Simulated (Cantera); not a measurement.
**Silicon oxide and oxynitride deposition: HMDSO + CO₂ + H₂O**

Charge: 1 mol HMDSO, 0.11 mol CO₂, 27 mol H₂O.

Equilibrium computed with Cantera from the NASA thermochemical tables; the gas is ideal and each condensed phase is pure. Candidate condensed phases: C, C₆H₆, C₇H₈, C₈H₁₈, H₂O, Si, SiC, SiO₂; 123 gas species. The feed counts by its element totals alone. The tables hold silica as quartz up to 1696 K and as liquid above; real silica turns to tridymite and cristobalite and melts near 1996 K. Gases not in the tables: Si(OH)₄. The numbers say what is thermodynamically allowed, not how fast it happens.

Stable condensed phases:

```
T in K \ P in Pa
              5     21     85    350   1400   5900  24000 100000
   2123       A      A      A      A      B      B      B      B
   2023       A      A      A      B      B      B      B      B
   1923       A      A      B      B      B      B      B      B
   1823       A      B      B      B      B      B      B      B
   1723       B      B      B      B      B      B      B      B
   1623       B      B      B      B      B      B      B      B
   1523       B      B      B      B      B      B      B      B
   1423       B      B      B      B      B      B      B      B
   1323       B      B      B      B      B      B      B      B
   1223       B      B      B      B      B      B      B      B
   1123       B      B      B      B      B      B      B      B
   1023       B      B      B      B      B      B      B      B
    923       B      B      B      B      B      B      B      B
    823       B      B      B      B      B      B      B      B
```

A: gas only; B: SiO₂.
